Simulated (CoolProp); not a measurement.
A simple Rankine cycle with R1234ze(E): condensing at 319.15 K, boiler at 2.66 MPa, turbine inlet 368.6 K, turbine efficiency 0.75, pump efficiency 0.8, no recuperator. Each further row changes one setting.

Values from CoolProp's reference Helmholtz-energy equation of state, Thol 2016.

```tsv
case	thermal efficiency (%)	net work (kJ/kg)	heat in (kJ/kg)	turbine exit temperature (K)	volume ratio over the turbine
as stated	___	12.2	166	323.6	3.69
turbine inlet 388.6 K	7.6	15.1	198	350.6	___
condensing temperature 311.15 K	___	15.1	178	___	4.64
boiler pressure 1.86 MPa	___	10.3	187	___	___
turbine efficiency 0.65	___	10.3	166	325.4	3.73
```

Task: What belongs in the gaps?

Result: 
- as stated, thermal efficiency (%): 7.3
- turbine inlet 388.6 K, volume ratio over the turbine: 3.32
- condensing temperature 311.15 K, thermal efficiency (%): 8.5
- condensing temperature 311.15 K, turbine exit temperature (K): 317.3
- boiler pressure 1.86 MPa, thermal efficiency (%): 5.5
- boiler pressure 1.86 MPa, turbine exit temperature (K): 344.5
- boiler pressure 1.86 MPa, volume ratio over the turbine: 2.21
- turbine efficiency 0.65, thermal efficiency (%): 6.2
